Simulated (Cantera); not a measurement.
Cantera with NASA thermochemical tables; ideal gases at 1 bar, condensed phases pure. Values are per mole of reaction as written; species without (g) are pure solids or liquids, kept so even where they would boil at 1 bar.

4 N(g) + 3 H2(g) + 2 Cr2O3 → 6 OH(g) + 4 CrN

```
T (K)  ΔH° (kJ)  ΔS° (J/K)  ΔG° (kJ)  log10 K
-----  --------  ---------  --------  -------
300       146.3       86.3     120.4   -20.97
1375      114.2       41.2      57.6    -2.19
1425      113.0       40.3      55.5    -2.04
1475      111.8       39.5      53.5    -1.90
1525      110.8       38.8      51.6    -1.77
1575      109.7       38.1      49.7    -1.65
1625      108.7       37.5      47.8    -1.54
1675          …          …         …        …
1725      106.8       36.4      44.1    -1.33
1775          …          …         …        …
1825          …          …         …        …
```

**Question.** Fill in the missing entries.

**Answer.** 
- 1675, ΔH° (kJ): 107.7
- 1675, ΔS° (J/K): 36.9
- 1675, ΔG° (kJ): 45.9
- 1675, log10 K: -1.43
- 1775, ΔH° (kJ): 105.9
- 1775, ΔS° (J/K): 35.9
- 1775, ΔG° (kJ): 42.3
- 1775, log10 K: -1.24
- 1825, ΔH° (kJ): 105.1
- 1825, ΔS° (J/K): 35.4
- 1825, ΔG° (kJ): 40.5
- 1825, log10 K: -1.16
